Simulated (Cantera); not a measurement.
Mixture: 24.0 % CH₃OH, 18.9 % O₂, 51.1 % N₂, 6.00 % H₂O, equivalence ratio 1.9, at 350000 Pa, adiabatic and at constant pressure. Ignition delay is the time to a rise of 400 K.

Model: GRI-Mech 3.0 (53 species, 325 reactions), integrated in Cantera. GRI-Mech 3.0 was tuned for natural gas; its chemistry of methanol as a main component is partial and can be far from experiment.

Problem. At T0 = 1200 K, what is the delay, and which 7 reactions control it most (d ln τ / d ln k, from doubling and halving each rate constant)?

Solution. The delay is 2.37 ms.
```
reaction                          d ln τ / d ln k   faster rate
--------------------------------  ---------------  ------------
2 OH (+M) <=> H2O2 (+M)                     -0.33   shortens it
CH2O + HO2 <=> H2O2 + HCO                   -0.25   shortens it
CH3 + OH (+M) <=> CH3OH (+M)                -0.17   shortens it
CH2(S) + H2O (+M) <=> CH3OH (+M)            -0.14   shortens it
CH2O + O2 <=> HCO + HO2                     -0.06   shortens it
CH3OH + OH <=> CH3O + H2O                   -0.05   shortens it
CH3OH + H <=> CH2OH + H2                     0.05  lengthens it
```
